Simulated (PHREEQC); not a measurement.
PHREEQC input (ion-association model, phreeqc.dat):

```
SOLUTION 1
  temp 25
  units mol/kgw
  pH 7 charge
  F 0.17807
  K 0.00027
  Si 0.0013
  N(-3) 0.0026
END
```

Output (species under 1e-12 mol/kgw left out):

```
Initial solution 1.

-----------------------------Solution composition------------------------------

	Elements           Molality       Moles

	F                 1.781e-01   1.781e-01
	K                 2.700e-04   2.700e-04
	N(-3)             2.600e-03   2.600e-03
	Si                1.300e-03   1.300e-03

----------------------------Description of solution----------------------------

                                       pH  =   1.898      Charge balance
                                       pe  =   4.000
    Specific Conductance (µS/cm,  25°C)  = 5169
                        Density (g/cm³)  =   0.99860
                               Volume (L)  =   1.00506
                        Activity of water  =   0.997
                 Ionic strength (mol/kgw)  =   1.833e-02
                       Mass of water (kg)  =   1.000e+00
                 Total alkalinity (eq/kg)  =  -1.752e-01
                       Temperature (°C)  =  25.00
                  Electrical balance (eq)  =  -5.670e-14
 Percent error, 100*(Cat-|An|)/(Cat+|An|)  =  -0.00
                               Iterations  =  15
                                  Total H  = 1.111928e+02
                                  Total O  = 5.550622e+01

----------------------------Distribution of species----------------------------

                                               Log       Log       Log    mole V
   Species          Molality    Activity  Molality  Activity     Gamma  cm³/mol

   H+              1.416e-02   1.264e-02    -1.849    -1.898    -0.049      0.00
   H2O             5.551e+01   9.969e-01     1.744    -0.001     0.000     18.07
F             1.781e-01
   HF              1.505e-01   1.512e-01    -0.822    -0.820     0.002     12.50
   F-              9.149e-03   7.973e-03    -2.039    -2.098    -0.060     -1.22
   HF2-            5.286e-03   4.625e-03    -2.277    -2.335    -0.058     22.16
   SiF6-2          1.300e-03   7.726e-04    -2.886    -3.112    -0.226     42.96
K             2.700e-04
   K+              2.700e-04   2.354e-04    -3.569    -3.628    -0.059      9.10
N(-3)         2.600e-03
   NH4+            2.600e-03   2.253e-03    -2.585    -2.647    -0.062     18.05
   NH3             1.011e-10   1.016e-10    -9.995    -9.993     0.002     24.42
Si            1.300e-03
   SiF6-2          1.300e-03   7.726e-04    -2.886    -3.112    -0.226     42.96

------------------------------Saturation indices-------------------------------

  Phase               SI** log IAP   log K(298 K,   1 atm)

  Chalcedony       -9.56    -13.11   -3.55  SiO2
  H2(g)           -11.85    -14.95   -3.10  H2
  H2O(g)           -1.50     -0.00    1.50  H2O
  NH3(g)          -11.79     -9.99    1.80  NH3
  O2(g)           -59.60    -62.49   -2.89  O2
  Quartz           -9.13    -13.11   -3.98  SiO2
  SiO2(a)         -10.40    -13.11   -2.71  SiO2

**For a gas, SI = log10(fugacity). Fugacity = pressure * phi / 1 atm.
  For ideal gases, phi = 1.
```

Precipitation was switched off in this run. SiF6-2 is the database's only silicon fluoride. Rows of some solids may be left out of the saturation table. The pe isn't typed and stays at its default of 4, so the indices of metals, sulfur and redox gases mean little. The printed conductance leaves out ions that have no diffusion coefficient in the database.
